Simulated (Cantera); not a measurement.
## Titanium nitride, carbide and oxide coatings: Ti(OiPr)4 + C3H8 + N2 + H2

Input: 1 mol Ti(OiPr)4, 0.06 mol C3H8, 200 mol N2, 97 mol H2, equilibrated at 0.0160 bar.

Method: chemical equilibrium by Gibbs-energy minimisation in Cantera with the NASA 1993 tables (ideal gas, pure condensed phases). Candidate condensed phases: C, C6H6, C7H8, C8H18, H2O, Ti, TiC, TiN, TiO, TiO2, Ti2O3, Ti3O5, Ti4O7; 139 gas species. The feed counts by its element totals alone. TiN, TiC: taken at fixed stoichiometry. Condensed phases not in the tables: solid solutions among these carbides, nitrides and lower oxides. Rates play no part.

```
T (K)   x N2   x H2       x H    x CO     x HCN  n C(graphite)  n TiN(s)  n TiC(s)
-----  -----  -----  --------  ------  --------  -------------  --------  --------
1000   0.634  0.353   1.07e-8  0.0127   2.46e-6           8.13      1.00         0
1100   0.634  0.353   1.21e-7  0.0127   1.05e-5           8.16      1.00         0
1200   0.634  0.353   9.27e-7  0.0127   3.53e-5           8.16      1.00         0
1300   0.634  0.353   5.20e-6  0.0127   9.80e-5           8.14      1.00         0
1400   0.634  0.353   2.29e-5  0.0127  0.000235           8.10      1.00         0
1500   0.634  0.353   8.27e-5  0.0127  0.000500           8.02      1.00         0
1600   0.634  0.352  0.000255  0.0127  0.000967           6.86         0      1.00
1700   0.633  0.351  0.000691  0.0127   0.00173           6.60         0      1.00
1800   0.632  0.350   0.00168  0.0127   0.00289           6.19         0      1.00
1900   0.631  0.348   0.00370  0.0127   0.00456           5.59         0     1.000
2000   0.628  0.344   0.00754  0.0126   0.00685           4.72         0     1.000
2100   0.625  0.337    0.0143  0.0126   0.00985           3.53         0     1.000
```
x: gas mole fraction; n: condensed amount in mol.

From 1000 K to 1500 K the condensed part is C(graphite) + TiN(s). From 1600 K to 2100 K the condensed part is C(graphite) + TiC(s).
